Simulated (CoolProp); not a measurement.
The fluid at 293.15 K and 1.6 MPa (liquid) is heated at constant pressure to 336.4 K. The same conditions are run with several fluids, on thermodynamics alone (safety and materials aside).

Computed with CoolProp (reference Helmholtz-energy equation of state of each fluid (n-octane: Beckmüller 2019; n-perfluorohexane: Gao 2022; isopentane: Lemmon 2006; R22: Kamei 1995; R134a: Tillner-Roth 1994)).

| fluid | heat (kJ/kg) | final phase | final density (kg/m³) |
|---|---|---|---|
| n-octane | 98.9 | liquid | ___ |
| n-perfluorohexane | ___ | liquid | 1570 |
| isopentane | 102 | liquid | 577 |
| R22 | ___ | gas | 60.0 |
| R134a | 205 | gas | ___ |

**Question.** Some entries are withheld; supply them.

**Answer.** 
- n-octane, final density (kg/m³): 669
- n-perfluorohexane, heat (kJ/kg): 46.3
- R22, heat (kJ/kg): 213
- R134a, final density (kg/m³): 78.5
